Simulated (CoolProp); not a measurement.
A single-stage vapour-compression cycle with the fluid: evaporating at 276.15 K (dew point), condensing at 310.15 K (bubble point), superheat 10 K, subcooling 8 K, compressor efficiency 0.8, no pressure losses. The same conditions are run with several fluids, on thermodynamics alone (safety and materials aside).

Computed with CoolProp (reference Helmholtz-energy equation of state of each fluid (R125: Lemmon 2005; n-perfluoropentane: Gao 2022; R113: Marx 1992; isohexane: Lemmon 2006; R141b: Lemmon 2006; R1234yf: Lemmon 2022)).

```csv
fluid,cooling COP,pressure ratio,discharge temperature (K),refrigerating effect (kJ/kg),volumetric capacity (kJ/m³)
R125,5.41,___,324.3,105,___
n-perfluoropentane,5.81,3.86,310.1,79.0,337
R113,6.13,___,322.5,141,194
isohexane,6.13,4.35,318.6,___,___
R141b,6.13,3.74,333.4,214,344
R1234yf,5.77,2.70,___,___,2500
```

Some entries are withheld; supply them.


- R125, pressure ratio: 2.54
- R125, volumetric capacity (kJ/m³): 4570
- R113, pressure ratio: 4.05
- isohexane, refrigerating effect (kJ/kg): 320
- isohexane, volumetric capacity (kJ/m³): 122
- R1234yf, discharge temperature (K): 321.3
- R1234yf, refrigerating effect (kJ/kg): 136

The compression ends wet for: n-perfluoropentane.
